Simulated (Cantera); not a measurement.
Charge: 1 mol CH₃SiH₃, 0.55 mol CH₄, a varied amount of H₂, held at 13.3 mbar.

These are equilibrium values from Cantera (NASA tables, ideal gas, pure condensed phases), not measurements of a reactor. Candidate condensed phases: C, C₆H₆, C₇H₈, C₈H₁₈, Si, SiC; 87 gas species. The feed counts by its element totals alone. Kinetics and transport are ignored.

Q: What condenses at these points (T in K, n(H₂) in mol): (1273, 150); (1973, 620); (1773, 620); (2073, 830); (2173, 620); (1773, 270)?

A: 
```tsv
T (K)	n(H₂) in mol	condensed phases	Si condensed (%)
1273	150	C + SiC	100.0
1973	620	SiC	90.1
1773	620	C + SiC	99.7
2073	830	SiC	29.9
2173	620	gas only	0.0
1773	270	C + SiC	99.9
```
